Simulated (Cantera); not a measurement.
A closed system holds: 1 mol Si3N4, 0.64 mol CO2, 1.7 mol N2, held at 1375 K and 1600 Pa.

These are equilibrium values from Cantera (NASA tables, ideal gas, pure condensed phases), not measurements of a reactor. Candidate condensed phases: C, Si, SiC, SiO2, Si2N2O, Si3N4; 34 gas species. Mutual solubility and eutectic melting of coexisting phases are not modelled. Kinetics and transport are ignored.

Base state: N2 1.000, CO 0.000129 (mole fractions); condensed: C(graphite) + Si2N2O(s) + Si3N4(s).

Problem. What changes in the equilibrium state with this change: temperature from 1375 K to 1598 K?

Solution. 
| species | before | after |
|---|---|---|
| N2 | 1.000 | 0.974 |
| CO | 0.000129 | 0.0260 |
| SiO | 1.14e-7 | 0.000391 |
| C(graphite), mol | 0.640 | 0 |
| Si2N2O(s), mol | 1.28 | 1.21 |
| Si3N4(s), mol | 0.147 | 0 |
| SiC(s), mol | 0 | 0.574 |

Problem. What changes in the equilibrium state with this change: Si3N4 replaced by SiC?

Solution. 
```json
[
 {"species": "N2", "before": "1.000", "after": "0.606"},
 {"species": "CO", "before": "0.000129", "after": "0.394"},
 {"species": "C(graphite), mol", "before": "0.640", "after": "0.860"},
 {"species": "Si2N2O(s), mol", "before": "1.28", "after": "0.500"},
 {"species": "Si3N4(s), mol", "before": "0.147", "after": "0"}
]
```
N2 is the only nitrogen source here; it is nearly inert below about 1500 K, so the nitride shown seldom forms there in practice.

Problem. What changes in the equilibrium state with this change: CO2 from 0.64 to 1.5 mol?

Solution. 
```csv
species,before,after
N2,1.000,0.595
CO,0.000129,0.405
"C(graphite), mol",0.640,0
"Si2N2O(s), mol",1.28,1.50
"Si3N4(s), mol",0.147,0
```
